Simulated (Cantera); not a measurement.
Mixture: 3.84 % C2H4, 20.2 % O2, 76.0 % N2, at 2.40 bar, adiabatic and at constant pressure. Ignition delay is the time to a rise of 400 K.

Computed with Cantera and GRI-Mech 3.0 (53 species, 325 reactions). GRI-Mech 3.0 was tuned for natural gas; its chemistry of ethylene as a main component is partial and can be far from experiment. Where the delays flatten at high temperature, the 400 K rule measures the pace of heat release, not the induction time.

Predict: delay at 1200 K; delay at 1400 K; delay at 1600 K; delay at 1800 K; delay at 2000 K; apparent activation energy between 1900 and 2100 K.


```
Quantity                                                Value
--------------------------------------------------  ---------
delay at 1200 K                                      0.469 ms
delay at 1400 K                                       31.7 µs
delay at 1600 K                                       12.3 µs
delay at 1800 K                                       6.56 µs
delay at 2000 K                                       4.01 µs
apparent activation energy between 1900 and 2100 K  74 kJ/mol
```
